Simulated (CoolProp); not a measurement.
A simple Rankine cycle with R1234yf: condensing at 313.15 K, boiler at 2.45 MPa, turbine inlet 353.8 K, turbine efficiency 0.8, pump efficiency 0.6, no recuperator. Each further row changes one setting.

The numbers come from the reference Helmholtz-energy equation of state, Lemmon 2022 in CoolProp.

```tsv
case	thermal efficiency (%)	net work (kJ/kg)	heat in (kJ/kg)	turbine exit temperature (K)	volume ratio over the turbine
as stated	6.4	…	146	…	2.94
turbine inlet 373.8 K	6.7	11.9	177	…	2.67
condensing temperature 305.15 K	7.7	…	158	310.5	3.69
boiler pressure 1.72 MPa	…	7.21	165	…	…
turbine efficiency 0.7	5.4	7.91	146	318.3	2.96
```

### Question
Some entries are withheld; supply them.

### Answer

- as stated, net work (kJ/kg): 9.37
- as stated, turbine exit temperature (K): 317.0
- turbine inlet 373.8 K, turbine exit temperature (K): 342.8
- condensing temperature 305.15 K, net work (kJ/kg): 12.1
- boiler pressure 1.72 MPa, thermal efficiency (%): 4.4
- boiler pressure 1.72 MPa, turbine exit temperature (K): 336.2
- boiler pressure 1.72 MPa, volume ratio over the turbine: 1.78
